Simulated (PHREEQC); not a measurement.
## Ultrapure water in contact with air or piping: speciation

Model water analysis in mg/L, 18 °C, pH 6.36, pe 11.6:

| constituent | mg/L |
|---|---|
| Na | 0.00789 |
| K | 0.000131 |
| Ca | 0.00702 |
| Mg | 0.00873 |
| Cl | 0.00333 |
| S(6) as SO4 | 0.00837 |
| Alkalinity as HCO3 | 0.0691 |
| Sr | 2.04e-05 |
| B | 0.000229 |
| Ba | 2.67e-05 |
| Cu(2) | 6.73e-05 |
| Si as SiO2 | 4.3e-05 |
| Zn | 2.28e-05 |

Valence states are taken as typed.

Model: ion-association model, phreeqc.dat, run in PHREEQC.

Q: Give the saturation index SI = log(IAP/K) of Chalcedony (SiO2), Quartz (SiO2), before anything precipitates. Which could form?

A: Chalcedony -5.51; Quartz -5.06. All of them are undersaturated. (pH 6.36.)
